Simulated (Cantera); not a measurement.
An adiabatic, constant-pressure homogeneous reactor starts with C2H4 : O2 : N2 = 1 : 8.57 : 32.2 (molar parts), equivalence ratio 0.35, at 1475 K and 0.306 atm. Integrator tolerance rtol = 1e-08.

Computed with Cantera and GRI-Mech 3.0 (53 species, 325 reactions). GRI-Mech 3.0 was tuned for natural gas; its chemistry of ethylene as a main component is partial and can be far from experiment.

Problem. What does this change do: initial temperature 1475 to 1375 K?

Solution. 
```
quantity                                                            before                                    after
---------------------------------  ---------------------------------------  ---------------------------------------
time of steepest temperature rise                                 0.161 ms                                 0.250 ms
temperature at 9.00 s                                               2238 K                                   2164 K
equilibrium temperature                                             2238 K                                   2164 K
x(C2H4) at 9.00 s                    <1e-12 (gas-phase equilibrium <1e-12)    <1e-12 (gas-phase equilibrium <1e-12)
x(O2) at 9.00 s                        0.126 (gas-phase equilibrium 0.126)      0.128 (gas-phase equilibrium 0.128)
x(CH2) at 9.00 s                     <1e-12 (gas-phase equilibrium <1e-12)    <1e-12 (gas-phase equilibrium <1e-12)
x(CH4) at 9.00 s                     <1e-12 (gas-phase equilibrium <1e-12)    <1e-12 (gas-phase equilibrium <1e-12)
x(N2O) at 9.00 s                   3.21e-7 (gas-phase equilibrium 3.21e-7)  2.74e-7 (gas-phase equilibrium 2.74e-7)
```
